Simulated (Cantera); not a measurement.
Predominance diagram of Fe at 552 °C against the partial pressures of O2 and H2O (log10, bar). Standard-state values (1 bar) from the NASA 1993 polynomials, evaluated with Cantera. Candidates: Fe(α), FeO(s), Fe(OH)2(s), Fe(OH)3(s), Fe2O3(s), Fe3O4(s). Only these pure phases compete in this equilibrium. FeO: taken at fixed stoichiometry.

```
log p(H2O) \ log p(O2)
        columns: -24, -22.8, -21.6, -20.4, -19.2, -18, -16.9, -15.7, -14.5, -13.3, -12.1, -10.9, -9.7, -8.5, -7.3, -6.1, -5, -3.8, -2.6, -1.4, -0.2, 1
      1  A A A A A A A B B B B B B B B B B B B B B B
     -2  A A A A A A A B B B B B B B B B B B B B B B
     -5  A A A A A A A B B B B B B B B B B B B B B B
     -8  A A A A A A A B B B B B B B B B B B B B B B
    -11  A A A A A A A B B B B B B B B B B B B B B B
    -14  A A A A A A A B B B B B B B B B B B B B B B
    -17  A A A A A A A B B B B B B B B B B B B B B B
    -20  A A A A A A A B B B B B B B B B B B B B B B
    -23  A A A A A A A B B B B B B B B B B B B B B B
    -26  A A A A A A A B B B B B B B B B B B B B B B
    -29  A A A A A A A B B B B B B B B B B B B B B B
```

A: Fe3O4(s); B: Fe2O3(s).
